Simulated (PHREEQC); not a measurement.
0.13 g of hydrous ferric oxide (600 m²/g; 0.2 weak and 0.005 strong sites per Fe, Dzombak-Morel constants, diffuse double layer) in 1 kg of water with 0.1 mol/kgw of an inert sodium salt and 1.6e-06 mol NaAsO2, 4.2e-05 mol NaF and 5.2e-05 mol ZnSO4, at 25 °C; the pH is set by adding NaOH or the inert anion's acid. The system is closed to oxygen. CO2 from the air is kept out. No solid was allowed to form.

Base run: PHREEQC, ion-association model, wateq4f.dat. Each further column changes one thing. The table gives F sorbed (%).

| pH | base | no electrostatic term (-no_edl) | background salt from 0.1 to 0.01 mol/kgw | oxide from 0.13 to 0.65 g/kgw |
|---|---|---|---|---|
| 3 | 26.7 | 0.3 | 65.6 | 79.8 |
| 3.75 | 36.0 | 0.5 | 70.5 | 86.1 |
| 4.12 | 36.0 | 0.5 | 65.9 | 85.8 |
| 4.88 | 30.1 | 0.5 | 47.6 | 79.5 |
| 5.25 | 25.7 | 0.5 | 37.7 | 73.2 |
| 6 | 16.3 | 0.6 | 22.3 | 53.6 |
| 6.75 | 8.0 | 0.6 | 11.7 | 29.9 |
| 7.12 | 5.1 | 0.6 | 7.8 | 19.4 |
| 7.88 | 1.6 | 0.6 | 2.3 | 5.8 |
| 8.25 | 0.8 | 0.6 | 1.1 | 2.9 |
| 9 | 0.2 | 0.3 | 0.2 | 0.7 |

The oxide is taken as insoluble; below pH 4 it would dissolve.
